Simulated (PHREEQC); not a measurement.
PHREEQC input (ion-association model, phreeqc.dat):

```
SOLUTION 1
  temp 25
  units mol/kgw
  pH 7 charge
  N(5) 0.0068
  Cl 0.243
  Na 0.22
  K 0.023
END
```

Output (species under 1e-10 mol/kgw left out):

```
Initial solution 1.

-----------------------------Solution composition------------------------------

	Elements           Molality       Moles

	Cl                2.430e-01   2.430e-01
	K                 2.300e-02   2.300e-02
	N(5)              6.800e-03   6.800e-03
	Na                2.200e-01   2.200e-01

----------------------------Description of solution----------------------------

                                       pH  =   2.270      Charge balance
                                       pe  =   4.000
    Specific Conductance (µS/cm,  25°C)  = 26294
                        Density (g/cm³)  =   1.00725
                               Volume (L)  =   1.00769
                        Activity of water  =   0.992
                 Ionic strength (mol/kgw)  =   2.498e-01
                       Mass of water (kg)  =   1.000e+00
                 Total alkalinity (eq/kg)  =  -6.800e-03
                       Temperature (°C)  =  25.00
                  Electrical balance (eq)  =   1.635e-09
 Percent error, 100*(Cat-|An|)/(Cat+|An|)  =   0.00
                               Iterations  =   9
                                  Total H  = 1.110192e+02
                                  Total O  = 5.552662e+01

----------------------------Distribution of species----------------------------

                                               Log       Log       Log    mole V
   Species          Molality    Activity  Molality  Activity     Gamma  cm³/mol

   H+              6.800e-03   5.366e-03    -2.167    -2.270    -0.103      0.00
   H2O             5.551e+01   9.915e-01     1.744    -0.004     0.000     18.07
Cl            2.430e-01
   Cl-             2.430e-01   1.699e-01    -0.614    -0.770    -0.155     18.51
K             2.300e-02
   K+              2.300e-02   1.598e-02    -1.638    -1.796    -0.158      9.38
N(5)          6.800e-03
   NO3-            6.800e-03   4.589e-03    -2.167    -2.338    -0.171     29.95
Na            2.200e-01
   Na+             2.200e-01   1.623e-01    -0.658    -0.790    -0.132     -0.87

------------------------------Saturation indices-------------------------------

  Phase               SI** log IAP   log K(298 K,   1 atm)

  H2(g)           -12.59    -15.69   -3.10  H2
  H2O(g)           -1.51     -0.00    1.50  H2O
  Halite           -3.13     -1.56    1.57  NaCl
  O2(g)           -58.11    -61.01   -2.89  O2
  Sylvite          -3.47     -2.57    0.90  KCl

**For a gas, SI = log10(fugacity). Fugacity = pressure * phi / 1 atm.
  For ideal gases, phi = 1.
```

This is a speciation only: nothing precipitates in the calculation. Rows of some solids may be left out of the saturation table. The pe isn't typed and stays at its default of 4, so the indices of metals, sulfur and redox gases mean little.
